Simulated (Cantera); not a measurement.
## Silicates and aluminates: Al2O3 + MgO + H2

A closed system holds: 1 mol Al2O3, a varied amount of MgO, 25 mol H2, held at 2225 K and 0.0130 bar.

Cantera equilibrium calculation (NASA polynomials, part measured and part estimated; ideal gas, pure solids and liquids). Candidate condensed phases: Al, Al2O3, H2O, Mg, MgAl2O4, MgO, Mg(OH)2; 25 gas species. Mutual solubility and eutectic melting of coexisting phases are not modelled. The tables' values for MgH, AlOH are old estimates; treat these amounts as uncertain. Condensed phases not in the tables: alloys, solid solutions and most ternary compounds. Kinetics and transport are ignored.

From 0.28 mol MgO to 0.82 mol MgO the condensed part is Al2O3(s). From 0.99 mol MgO to 1.7 mol MgO the condensed part is Al2O3(s) + MgAl2O4(s). From 2 mol MgO to 2.5 mol MgO the condensed part is MgAl2O4(s).

```
n(MgO) (mol)   x H2    x Mg     x H   x H2O  n Al2O3(s)  n MgAl2O4(s)
------------  -----  ------  ------  ------  ----------  ------------
0.28          0.923  0.0107  0.0546  0.0111       0.994             0
0.33          0.919  0.0126  0.0545  0.0129       0.995             0
0.4           0.914  0.0153  0.0543  0.0155       0.996             0
0.48          0.909  0.0183  0.0542  0.0184       0.997             0
0.57          0.902  0.0216  0.0540  0.0216       0.998             0
0.69          0.894  0.0260  0.0537  0.0260       0.998             0
0.82          0.885  0.0308  0.0534  0.0307       0.998             0
0.99          0.876  0.0350  0.0532  0.0348       0.944        0.0541
1.2           0.876  0.0350  0.0532  0.0348       0.734         0.264
1.4           0.876  0.0350  0.0532  0.0348       0.534         0.464
1.7           0.876  0.0350  0.0532  0.0348       0.234         0.764
2             0.872  0.0373  0.0530  0.0371           0         0.999
2.5           0.838  0.0549  0.0520  0.0545           0         0.999
```
x: gas mole fraction; n: condensed amount in mol.
